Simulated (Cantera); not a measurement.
An adiabatic, constant-volume homogeneous reactor starts with 2.00 % C2H4, 6.19 % O2, 91.8 % N2, equivalence ratio 0.97, at 1600 K and 101000 Pa.

Detailed kinetics in Cantera: GRI-Mech 3.0 (53 species, 325 reactions). GRI-Mech 3.0 was tuned for natural gas; its chemistry of ethylene as a main component is partial and can be far from experiment.

### Question
Predict: time of steepest temperature rise; temperature at 3.00 s; equilibrium temperature; x(O2) at 3.00 s; x(H2O) at 3.00 s; x(CO) at 3.00 s; x(NO) at 3.00 s.

### Answer
- time of steepest temperature rise: 54.1 µs
- temperature at 3.00 s: 2392 K
- equilibrium temperature: 2392 K
- x(O2) at 3.00 s: 0.00453 (gas-phase equilibrium 0.00453)
- x(H2O) at 3.00 s: 0.0368 (gas-phase equilibrium 0.0368)
- x(CO) at 3.00 s: 0.00783 (gas-phase equilibrium 0.00783)
- x(NO) at 3.00 s: 0.00299 (gas-phase equilibrium 0.00299)
